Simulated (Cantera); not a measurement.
Cantera run, input and output.

```python
import numpy as np
import cantera as ct

gas = ct.Solution("gri30.yaml")
gas.TPX = 1500, 900000, {'CH2O': 0.0071, 'O2': 0.026, 'N2': 1}
reactor = ct.IdealGasConstPressureReactor(gas, energy="off", clone=False)
net = ct.ReactorNet([reactor])
net.rtol, net.atol = 1e-08, 1e-18
show = ['CH2O', 'O2', 'O', 'C2H4', 'C2H2', 'H2O2']
times = np.geomspace(2e-06, 200, 12)

steps = ct.SolutionArray(gas, extra=["t"])
rows = []
print(f"{'t/s':>10s}{'T/K':>9s}{'P/Pa':>11s}" + "".join(f"{s:>11s}" for s in show))
for t in times:
    while net.time < t:
        t_next = net.step()
        steps.append(gas.state, t=t_next)
    rows.append([np.interp(t, steps.t, y) for y in (steps.T, steps.P, *steps(*show).X.T)])
    print(f"{t:10.3e}{rows[-1][0]:9.1f}{rows[-1][1]:11.4g}" + "".join(f"{x:11.3e}" for x in rows[-1][2:]))
rate = np.gradient(steps.T, steps.t)
print("integrator steps:", len(steps.t))
if steps.T.max() > steps.T[0] + 200:
    print(f"time of steepest temperature rise: {steps.t[rate.argmax()]:.4e} s")
gas.TPX = 1500, 900000, {'CH2O': 0.0071, 'O2': 0.026, 'N2': 1}
gas.equilibrate("TP")
print(f"equilibrium (TP): T = {gas.T:.1f} K  " + "  ".join(f"{s} {gas[s].X[0]:.3e}" for s in show))
```

Result:

```
       t/s      T/K       P/Pa       CH2O         O2          O       C2H4       C2H2       H2O2
 2.000e-06   1500.0      9e+05  6.858e-03  2.516e-02  8.618e-08  1.279e-21  9.641e-21  5.221e-07
 1.067e-05   1500.0      9e+05  6.355e-03  2.493e-02  1.239e-06  1.392e-16  1.544e-17  1.673e-05
 5.696e-05   1500.0      9e+05  9.391e-11  2.090e-02  4.660e-04  1.927e-17  1.505e-16  4.725e-07
 3.040e-04   1500.0      9e+05  1.382e-12  1.936e-02  8.293e-05 -7.003e-22  1.866e-23  1.102e-07
 1.622e-03   1500.0      9e+05  5.215e-15  1.840e-02  1.059e-05  1.407e-31 -6.167e-27  2.244e-08
 8.658e-03   1500.0      9e+05  2.206e-18  1.829e-02  6.740e-07  1.290e-29 -2.099e-28  2.004e-09
 4.620e-02   1500.0      9e+05  9.052e-21  1.829e-02  1.851e-07 -2.140e-32 -1.169e-28  5.828e-10
 2.466e-01   1500.0      9e+05  1.064e-20  1.829e-02  1.840e-07 -1.565e-36 -6.343e-29  5.792e-10
 1.316e+00   1500.0      9e+05  1.064e-20  1.829e-02  1.840e-07 -6.378e-38 -2.589e-30  5.792e-10
 7.022e+00   1500.0      9e+05  1.064e-20  1.829e-02  1.840e-07  3.342e-41  1.327e-33  5.792e-10
 3.748e+01   1500.0      9e+05  1.064e-20  1.829e-02  1.839e-07 -1.051e-44 -5.561e-37  5.792e-10
 2.000e+02   1500.0      9e+05  1.064e-20  1.829e-02  1.839e-07 -5.059e-47 -1.913e-40  5.791e-10
integrator steps: 1695
equilibrium (TP): T = 1500.0 K  CH2O 1.076e-20  O2 1.809e-02  O 1.829e-07  C2H4 8.783e-49  C2H2 1.068e-41  H2O2 5.761e-10
```

Detailed kinetics in Cantera: GRI-Mech 3.0 (53 species, 325 reactions).
